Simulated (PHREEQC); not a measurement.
PHREEQC input (ion-association model, phreeqc.dat):

```
SOLUTION 1
  temp 17
  units mmol/kgw
  pH 7 charge
  N(5) 13.4
  Pb 6.7
  S(6) 1.2
  Mg 1.2
  Cl 0.66
  Na 0.66
END
```

Output:

```
Initial solution 1.

-----------------------------Solution composition------------------------------

	Elements           Molality       Moles

	Cl                6.600e-04   6.600e-04
	Mg                1.200e-03   1.200e-03
	N(5)              1.340e-02   1.340e-02
	Na                6.600e-04   6.600e-04
	Pb                6.700e-03   6.700e-03
	S(6)              1.200e-03   1.200e-03

----------------------------Description of solution----------------------------

                                       pH  =   5.068      Charge balance
                                       pe  =   4.000
    Specific Conductance (µS/cm,  17°C)  = 1417
                        Density (g/cm³)  =   1.00089
                               Volume (L)  =   1.00151
                        Activity of water  =   1.000
                 Ionic strength (mol/kgw)  =   2.178e-02
                       Mass of water (kg)  =   1.000e+00
                 Total alkalinity (eq/kg)  =   3.003e-15
                       Temperature (°C)  =  17.00
                  Electrical balance (eq)  =   4.632e-14
 Percent error, 100*(Cat-|An|)/(Cat+|An|)  =   0.00
                               Iterations  =   7
                                  Total H  = 1.110125e+02
                                  Total O  = 5.555123e+01

----------------------------Distribution of species----------------------------

                                               Log       Log       Log    mole V
   Species          Molality    Activity  Molality  Activity     Gamma  cm³/mol

   H+              9.637e-06   8.554e-06    -5.016    -5.068    -0.052      0.00
   OH-             7.253e-10   6.265e-10    -9.140    -9.203    -0.064     -4.37
   H2O             5.551e+01   9.996e-01     1.744    -0.000     0.000     18.04
Cl            6.600e-04
   Cl-             5.997e-04   5.189e-04    -3.222    -3.285    -0.063     17.88
   PbCl+           6.025e-05   5.230e-05    -4.220    -4.281    -0.061      7.69
   PbCl2           4.990e-08   5.015e-08    -7.302    -7.300     0.002     34.24
   PbCl3-          2.263e-11   1.965e-11   -10.645   -10.707    -0.061     64.95
   PbCl4-2         8.066e-15   4.580e-15   -14.093   -14.339    -0.246    100.28
H(0)          1.119e-21
   H2              5.594e-22   5.622e-22   -21.252   -21.250     0.002     28.62
Mg            1.200e-03
   Mg+2            1.157e-03   6.809e-04    -2.937    -3.167    -0.230    -21.21
   MgSO4           4.262e-05   4.283e-05    -4.370    -4.368     0.002      5.50
   MgOH+           1.566e-10   1.375e-10    -9.805    -9.862    -0.057     (0)
N(5)          1.340e-02
   NO3-            1.282e-02   1.104e-02    -1.892    -1.957    -0.065     28.73
   PbNO3+          5.838e-04   5.068e-04    -3.234    -3.295    -0.061     (0)
Na            6.600e-04
   Na+             6.590e-04   5.736e-04    -3.181    -3.241    -0.060     -1.78
   NaSO4-          1.036e-06   9.049e-07    -5.984    -6.043    -0.059     14.90
   NaOH            3.576e-23   3.594e-23   -22.447   -22.444     0.002     (0)
O(0)          0.000e+00
   O2              0.000e+00   0.000e+00   -52.535   -52.533     0.002     29.71
Pb            6.700e-03
   Pb+2            5.466e-03   3.104e-03    -2.262    -2.508    -0.246    -15.15
   PbNO3+          5.838e-04   5.068e-04    -3.234    -3.295    -0.061     (0)
   PbSO4           5.760e-04   5.789e-04    -3.240    -3.237     0.002     (0)
   PbCl+           6.025e-05   5.230e-05    -4.220    -4.281    -0.061      7.69
   PbOH+           8.148e-06   7.073e-06    -5.089    -5.150    -0.061     (0)
   Pb(SO4)2-2      1.774e-06   1.007e-06    -5.751    -5.997    -0.246     (0)
   Pb2OH+3         1.756e-06   4.916e-07    -5.755    -6.308    -0.553     (0)
   PbCl2           4.990e-08   5.015e-08    -7.302    -7.300     0.002     34.24
   Pb(OH)2         3.200e-10   3.216e-10    -9.495    -9.493     0.002     (0)
   PbCl3-          2.263e-11   1.965e-11   -10.645   -10.707    -0.061     64.95
   Pb3(OH)4+2      3.773e-12   2.143e-12   -11.423   -11.669    -0.246     (0)
   PbCl4-2         8.066e-15   4.580e-15   -14.093   -14.339    -0.246    100.28
   Pb(OH)3-        4.970e-16   4.315e-16   -15.304   -15.365    -0.061     (0)
   Pb(OH)4-2       2.034e-22   1.155e-22   -21.692   -21.937    -0.246     (0)
S(6)          1.200e-03
   SO4-2           5.765e-04   3.316e-04    -3.239    -3.479    -0.240     13.68
   PbSO4           5.760e-04   5.789e-04    -3.240    -3.237     0.002     (0)
   MgSO4           4.262e-05   4.283e-05    -4.370    -4.368     0.002      5.50
   Pb(SO4)2-2      1.774e-06   1.007e-06    -5.751    -5.997    -0.246     (0)
   NaSO4-          1.036e-06   9.049e-07    -5.984    -6.043    -0.059     14.90
   HSO4-           2.684e-07   2.330e-07    -6.571    -6.633    -0.061     39.75

------------------------------Saturation indices-------------------------------

  Phase               SI** log IAP   log K(290 K,   1 atm)

  Anglesite         1.85     -5.99   -7.83  PbSO4
  H2(g)           -18.17    -21.25   -3.08  H2
  H2O(g)           -1.71     -0.00    1.71  H2O
  Halite           -8.09     -6.53    1.56  NaCl
  O2(g)           -49.70    -52.53   -2.83  O2
  Pb(OH)2          -0.81      7.63    8.43  Pb(OH)2

**For a gas, SI = log10(fugacity). Fugacity = pressure * phi / 1 atm.
  For ideal gases, phi = 1.
```

Precipitation was switched off in this run. Saturation is exceeded, for instance for Anglesite; the values hold only as long as no solid forms. Rows of some solids may be left out of the saturation table. The pe isn't typed and stays at its default of 4, so the indices of metals, sulfur and redox gases mean little. The printed conductance leaves out ions that have no diffusion coefficient in the database. Solids whose constants lack an enthalpy keep their 25 °C log K in the table.
